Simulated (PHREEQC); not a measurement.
Solution (25 °C): 0.0022 mol/kgw MgCl2, 0.0096 mol/kgw Na2SO4 and 2.1e-06 mol/kgw H4SiO4. It is in equilibrium with CO2 at log p = -2 (atm). Otherwise closed; pH follows from the charge balance.

All values are PHREEQC results (ion-association model, wateq4f.dat), not measurements.

Each row changes one thing in this solution. No solid was allowed to form.

```json
[
 {"case": "as made", "pH": "4.98", "ionic strength (mol/kgw)": "0.0314", "Mg+2 (mol/kgw)": "0.00142", "CO2 (mol/kgw)": "0.000338", "HCO3- (mol/kgw)": "1.70e-5", "MgHCO3+ (mol/kgw)": "1.53e-7", "SI of Magnesite (MgCO3)": "-5.27", "SI of Brucite (Mg(OH)2)": "-10.00"},
 {"case": "diluted 10-fold with water", "pH": "4.92", "ionic strength (mol/kgw)": "0.00344", "Mg+2 (mol/kgw)": "0.000194", "CO2 (mol/kgw)": "0.000340", "HCO3- (mol/kgw)": "1.35e-5", "MgHCO3+ (mol/kgw)": "2.40e-8", "SI of Magnesite (MgCO3)": "-6.09", "SI of Brucite (Mg(OH)2)": "-10.81"},
 {"case": "diluted 2-fold with water", "pH": "4.96", "ionic strength (mol/kgw)": "0.0162", "Mg+2 (mol/kgw)": "0.000794", "CO2 (mol/kgw)": "0.000339", "HCO3- (mol/kgw)": "1.54e-5", "MgHCO3+ (mol/kgw)": "8.94e-8", "SI of Magnesite (MgCO3)": "-5.52", "SI of Brucite (Mg(OH)2)": "-10.24"},
 {"case": "Na2SO4 from 0.0096 to 0.0048 mol/kgw", "pH": "4.95", "ionic strength (mol/kgw)": "0.0185", "Mg+2 (mol/kgw)": "0.00164", "CO2 (mol/kgw)": "0.000339", "HCO3- (mol/kgw)": "1.54e-5", "MgHCO3+ (mol/kgw)": "1.79e-7", "SI of Magnesite (MgCO3)": "-5.22", "SI of Brucite (Mg(OH)2)": "-9.94"},
 {"case": "0.0001 mol/kgw HNO3 added", "pH": "4.21", "ionic strength (mol/kgw)": "0.0315", "Mg+2 (mol/kgw)": "0.00142", "CO2 (mol/kgw)": "0.000338", "HCO3- (mol/kgw)": "2.84e-6", "MgHCO3+ (mol/kgw)": "2.57e-8", "SI of Magnesite (MgCO3)": "-6.83", "SI of Brucite (Mg(OH)2)": "-11.55"},
 {"case": "H4SiO4 left out", "pH": "4.98", "ionic strength (mol/kgw)": "0.0314", "Mg+2 (mol/kgw)": "0.00142", "CO2 (mol/kgw)": "0.000338", "HCO3- (mol/kgw)": "1.70e-5", "MgHCO3+ (mol/kgw)": "1.53e-7", "SI of Magnesite (MgCO3)": "-5.27", "SI of Brucite (Mg(OH)2)": "-10.00"},
 {"case": "temperature from 25 to 15 °C", "pH": "4.94", "ionic strength (mol/kgw)": "0.0319", "Mg+2 (mol/kgw)": "0.00153", "CO2 (mol/kgw)": "0.000453", "HCO3- (mol/kgw)": "1.77e-5", "MgHCO3+ (mol/kgw)": "1.68e-7", "SI of Magnesite (MgCO3)": "-5.52", "SI of Brucite (Mg(OH)2)": "-10.73"},
 {"case": "Na2SO4 left out", "pH": "4.91", "ionic strength (mol/kgw)": "0.00661", "Mg+2 (mol/kgw)": "0.00220", "CO2 (mol/kgw)": "0.000340", "HCO3- (mol/kgw)": "1.32e-5", "MgHCO3+ (mol/kgw)": "2.45e-7", "SI of Magnesite (MgCO3)": "-5.11", "SI of Brucite (Mg(OH)2)": "-9.83"},
 {"case": "0.0072 mol/kgw CO2 added", "pH": "4.98", "ionic strength (mol/kgw)": "0.0314", "Mg+2 (mol/kgw)": "0.00142", "CO2 (mol/kgw)": "0.000338", "HCO3- (mol/kgw)": "1.70e-5", "MgHCO3+ (mol/kgw)": "1.53e-7", "SI of Magnesite (MgCO3)": "-5.27", "SI of Brucite (Mg(OH)2)": "-10.00"}
]
```
